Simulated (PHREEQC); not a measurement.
Na2CO3 is added in steps, without added water, to 1 kg of water holding 0.024 mol/kgw NiCl2, 0.0022 mol/kgw KCl and 0.0008 mol/kgw H2SO4, at 25 °C. Oxygen alone is held at its pressure in air (log pO2 = -0.68). CO2 from the air is kept out. The run lets Ni(OH)2, NiCO3, Ni4(OH)6SO4, Halite, Mirabilite, Morenosite, Nahcolite, Natron precipitate or redissolve, and no other solid.

Base run: PHREEQC, ion-association model, wateq4f.dat. Each further column changes one thing. The table gives Ni+2 (mol/kgw).

```json
[
 {"Na2CO3 added (mol)": "0", "base": "0.0224", "0.0041 mol/kgw CdI2 added": "0.0226", "0.018 mol/kgw H3PO4 added": "0.0226", "H2SO4 replaced by CdSO4 at the same molality": "0.0225", "no solid may form": "0.0224"},
 {"Na2CO3 added (mol)": "0.019", "base": "0.00641", "0.0041 mol/kgw CdI2 added": "0.00970", "0.018 mol/kgw H3PO4 added": "0.00991", "H2SO4 replaced by CdSO4 at the same molality": "0.00636", "no solid may form": "0.00574"},
 {"Na2CO3 added (mol)": "0.03325", "base": "0.000358", "0.0041 mol/kgw CdI2 added": "0.00105", "0.018 mol/kgw H3PO4 added": "0.000367", "H2SO4 replaced by CdSO4 at the same molality": "0.000329", "no solid may form": "5.65e-5"},
 {"Na2CO3 added (mol)": "0.05225", "base": "4.79e-7", "0.0041 mol/kgw CdI2 added": "3.23e-6", "0.018 mol/kgw H3PO4 added": "1.60e-5", "H2SO4 replaced by CdSO4 at the same molality": "3.41e-7", "no solid may form": "1.09e-6"},
 {"Na2CO3 added (mol)": "0.07125", "base": "2.17e-8", "0.0041 mol/kgw CdI2 added": "3.29e-8", "0.018 mol/kgw H3PO4 added": "1.92e-6", "H2SO4 replaced by CdSO4 at the same molality": "1.92e-8", "no solid may form": "1.12e-7"},
 {"Na2CO3 added (mol)": "0.0855", "base": "9.88e-9", "0.0041 mol/kgw CdI2 added": "1.27e-8", "0.018 mol/kgw H3PO4 added": "1.37e-6", "H2SO4 replaced by CdSO4 at the same molality": "8.94e-9", "no solid may form": "5.27e-8"},
 {"Na2CO3 added (mol)": "0.1045", "base": "5.33e-9", "0.0041 mol/kgw CdI2 added": "6.28e-9", "0.018 mol/kgw H3PO4 added": "1.10e-7", "H2SO4 replaced by CdSO4 at the same molality": "4.90e-9", "no solid may form": "2.86e-8"},
 {"Na2CO3 added (mol)": "0.1187", "base": "3.89e-9", "0.0041 mol/kgw CdI2 added": "4.43e-9", "0.018 mol/kgw H3PO4 added": "4.39e-8", "H2SO4 replaced by CdSO4 at the same molality": "3.59e-9", "no solid may form": "2.09e-8"},
 {"Na2CO3 added (mol)": "0.1378", "base": "2.84e-9", "0.0041 mol/kgw CdI2 added": "3.15e-9", "0.018 mol/kgw H3PO4 added": "2.13e-8", "H2SO4 replaced by CdSO4 at the same molality": "2.63e-9", "no solid may form": "1.53e-8"},
 {"Na2CO3 added (mol)": "0.1568", "base": "2.22e-9", "0.0041 mol/kgw CdI2 added": "2.42e-9", "0.018 mol/kgw H3PO4 added": "1.33e-8", "H2SO4 replaced by CdSO4 at the same molality": "2.07e-9", "no solid may form": "1.21e-8"},
 {"Na2CO3 added (mol)": "0.171", "base": "1.91e-9", "0.0041 mol/kgw CdI2 added": "2.07e-9", "0.018 mol/kgw H3PO4 added": "1.02e-8", "H2SO4 replaced by CdSO4 at the same molality": "1.78e-9", "no solid may form": "1.04e-8"},
 {"Na2CO3 added (mol)": "0.19", "base": "1.61e-9", "0.0041 mol/kgw CdI2 added": "1.72e-9", "0.018 mol/kgw H3PO4 added": "7.65e-9", "H2SO4 replaced by CdSO4 at the same molality": "1.51e-9", "no solid may form": "8.87e-9"}
]
```

The database's nickel carbonate constants are estimates that later reviews lower a good deal. The database's Ni(OH)2 is the aged solid; a fresh precipitate is more soluble. The database's cadmium carbonate complexes are estimates of doubtful size. H3PO4, which wateq4f.dat lacks, is added to it with the constant of phreeqc.dat. The database has no phosphate complexes of Ni. In at least one series the solution becomes supersaturated in solids that the run did not let form, among them Ni(OH)2, Ni4(OH)6SO4. Solids allowed in the column '0.0041 mol/kgw CdI2 added': Cd(OH)2, Otavite, CdOHCl, Ni(OH)2, NiCO3, Ni4(OH)6SO4, Halite, Mirabilite, Morenosite, Nahcolite, Natron. Solids allowed in the column '0.018 mol/kgw H3PO4 added': Ni(OH)2, NiCO3, Ni3(PO4)2, Ni4(OH)6SO4, Halite, Mirabilite, Morenosite, Nahcolite, Natron. Solids allowed in the column 'H2SO4 replaced by CdSO4 at the same molality': Cd(OH)2, Otavite, CdOHCl, Ni(OH)2, NiCO3, Ni4(OH)6SO4, Halite, Mirabilite, Morenosite, Nahcolite, Natron.
